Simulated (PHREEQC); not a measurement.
Part of a PHREEQC output (ion-association model, phreeqc.dat) (species under 1e-09 mol/kgw left out):

```
Initial solution 1.

-----------------------------Solution composition------------------------------

	Elements           Molality       Moles

	F                 2.800e-03   2.800e-03
	Na                2.800e-03   2.800e-03
	P                 7.800e-03   7.800e-03

----------------------------Description of solution----------------------------

                                       pH  =   2.620      Charge balance
                                       pe  =   4.000
    Specific Conductance (µS/cm,  73°C)  = 2651
                        Density (g/cm³)  =   0.97657
                               Volume (L)  =   1.02490
                        Activity of water  =   1.000
                 Ionic strength (mol/kgw)  =   5.394e-03
                       Mass of water (kg)  =   1.000e+00
                 Total alkalinity (eq/kg)  =  -7.800e-03
                       Temperature (°C)  =  73.00
                  Electrical balance (eq)  =  -9.666e-16
 Percent error, 100*(Cat-|An|)/(Cat+|An|)  =  -0.00
                               Iterations  =  10
                                  Total H  = 1.110358e+02
                                  Total O  = 5.553742e+01

----------------------------Distribution of species----------------------------

                                               Log       Log       Log    mole V
   Species          Molality    Activity  Molality  Activity     Gamma  cm³/mol

   H+              2.594e-03   2.400e-03    -2.586    -2.620    -0.034      0.00
   H2O             5.551e+01   9.997e-01     1.744    -0.000     0.000     18.46
F             2.800e-03
   HF              2.497e-03   2.500e-03    -2.603    -2.602     0.001     13.79
   F-              2.966e-04   2.718e-04    -3.528    -3.566    -0.038     -2.26
   HF2-            3.226e-06   2.959e-06    -5.491    -5.529    -0.038     22.49
   NaF             4.015e-07   4.020e-07    -6.396    -6.396     0.001      8.35
Na            2.800e-03
   Na+             2.800e-03   2.571e-03    -2.553    -2.590    -0.037      0.03
   NaF             4.015e-07   4.020e-07    -6.396    -6.396     0.001      8.35
P             7.800e-03
   H2PO4-          5.093e-03   4.684e-03    -2.293    -2.329    -0.036     31.72
   H3PO4           2.706e-03   2.710e-03    -2.568    -2.567     0.001     48.95
   HPO4-2          2.142e-07   1.528e-07    -6.669    -6.816    -0.147      3.71

------------------------------Saturation indices-------------------------------

  Phase               SI** log IAP   log K(346 K,   1 atm)

  H2(g)           -13.43    -16.57   -3.13  H2
  H2O(g)           -0.46     -0.00    0.46  H2O
  O2(g)           -42.81    -45.90   -3.09  O2

**For a gas, SI = log10(fugacity). Fugacity = pressure * phi / 1 atm.
  For ideal gases, phi = 1.
```

Task: What share of the F does its main species hold, and what mean charge does dissolved F carry?

Result: HF holds 89 % of the F; over all its species the charge per F is -0.11.

Precipitation was switched off in this run. Constants without temperature data keep their 25 °C values here. Rows of some solids may be left out of the saturation table. The pe isn't typed and stays at its default of 4, so the indices of metals, sulfur and redox gases mean little. Solids whose constants lack an enthalpy keep their 25 °C log K in the table.
